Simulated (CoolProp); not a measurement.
The fluid at 298.15 K and 0.0139 MPa (gas) is heated at constant pressure to 406.6 K. The same conditions are run with several fluids, on thermodynamics alone (safety and materials aside).

Computed with CoolProp (reference Helmholtz-energy equation of state of each fluid (methanol: de Reuck 1993; R1123: Akasaka 2020; CF4 (R14): Platzer 1990; R123: Younglove 1994; R407C: Lemmon 2003)). The equations of Platzer and Polt are older, rougher fits. Blends and air are pseudo-pure fits.

Q: Rank methanol, R1123, CF4 (R14), R123, R407C by heat (kJ/kg), highest first.

A: methanol (174), R1123 (101), R407C (98.6), CF4 (R14) (83.2), R123 (79.6)

| fluid | final density (kg/m³) |
|---|---|
| methanol | 0.132 |
| R1123 | 0.337 |
| CF4 (R14) | 0.362 |
| R123 | 0.630 |
| R407C | 0.355 |
